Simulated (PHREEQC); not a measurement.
Part of a PHREEQC output (ion-association model, wateq4f.dat) (species under 1e-09 mol/kgw left out):

```
Initial solution 1.

-----------------------------Solution composition------------------------------

	Elements           Molality       Moles

	As(5)             6.400e-05   6.400e-05
	F                 2.588e-03   2.588e-03
	N(-3)             1.960e-04   1.960e-04
	S(6)              3.800e-05   3.800e-05
	Si                9.800e-05   9.800e-05

----------------------------Description of solution----------------------------

                                       pH  =   3.209      Charge balance
                                       pe  =   4.000
                        Activity of water  =   1.000
                 Ionic strength (mol/kgw)  =   8.670e-04
                       Mass of water (kg)  =   1.000e+00
                 Total alkalinity (eq/kg)  =  -2.532e-03
                       Temperature (°C)  =  80.00
                  Electrical balance (eq)  =  -6.603e-16
 Percent error, 100*(Cat-|An|)/(Cat+|An|)  =  -0.00
                               Iterations  =   7
                                  Total H  = 1.110163e+02
                                  Total O  = 5.550702e+01

----------------------------Distribution of species----------------------------

                                               Log       Log       Log    mole V
   Species          Molality    Activity  Molality  Activity     Gamma  cm³/mol

   H+              6.400e-04   6.176e-04    -3.194    -3.209    -0.015      0.00
   H2O             5.551e+01   9.999e-01     1.744    -0.000     0.000     18.54
As(5)         6.400e-05
   H2AsO4-         5.400e-05   5.202e-05    -4.268    -4.284    -0.016     (0)
   H3AsO4          9.991e-06   9.993e-06    -5.000    -5.000     0.000     (0)
   HAsO4-2         8.281e-09   7.134e-09    -8.082    -8.147    -0.065     (0)
F             2.588e-03
   HF              1.867e-03   1.868e-03    -2.729    -2.729     0.000     (0)
   F-              7.071e-04   6.811e-04    -3.151    -3.167    -0.016     (0)
   HF2-            5.660e-06   5.452e-06    -5.247    -5.263    -0.016     (0)
   H2F2            1.037e-06   1.037e-06    -5.984    -5.984     0.000     (0)
   SiF6-2          3.477e-08   3.000e-08    -7.459    -7.523    -0.064     (0)
N(-3)         1.960e-04
   NH4+            1.959e-04   1.888e-04    -3.708    -3.724    -0.016     (0)
   NH4SO4-         6.766e-08   6.521e-08    -7.170    -7.186    -0.016     (0)
   NH3             4.517e-09   4.517e-09    -8.345    -8.345     0.000     (0)
S(6)          3.800e-05
   SO4-2           3.108e-05   2.682e-05    -4.507    -4.572    -0.064     (0)
   HSO4-           6.848e-06   6.599e-06    -5.164    -5.181    -0.016     (0)
   NH4SO4-         6.766e-08   6.521e-08    -7.170    -7.186    -0.016     (0)
Si            9.800e-05
   H4SiO4          9.797e-05   9.798e-05    -4.009    -4.009     0.000     (0)
   SiF6-2          3.477e-08   3.000e-08    -7.459    -7.523    -0.064     (0)

------------------------------Saturation indices-------------------------------

  Phase               SI** log IAP   log K(353 K,   1 atm)

  As2O5(cr)       -17.37    -10.00    7.37  As2O5
  Chalcedony       -1.00     -4.01   -3.01  SiO2
  Cristobalite     -1.05     -4.01   -2.96  SiO2
  H2(g)           -14.42    -17.77   -3.35  H2
  H2O(g)           -0.31     -0.00    0.31  H2O
  NH3(g)           -9.18     -8.35    0.84  NH3
  O2(g)           -38.75    -41.86   -3.11  O2
  Quartz           -0.71     -4.01   -3.30  SiO2
  Silicagel        -1.50     -4.01   -2.51  SiO2
  SiO2(a)          -1.68     -4.01   -2.33  SiO2

**For a gas, SI = log10(fugacity). Fugacity = pressure * phi / 1 atm.
  For ideal gases, phi = 1.
```

### Question
What share of the F does its main species hold, and what mean charge does dissolved F carry?

### Answer
HF holds 72 % of the F; over all its species the charge per F is -0.28.

No solid was allowed to form. Species that the database lacks are ignored. Away from 25 °C the constants follow the database's enthalpies or fits; those with neither stay at their 25 °C values. SiF6-2 is the database's only silicon fluoride. Rows of some solids may be left out of the saturation table. The pe isn't typed and stays at its default of 4, so the indices of metals, sulfur and redox gases mean little. Solids whose constants lack an enthalpy keep their 25 °C log K in the table.
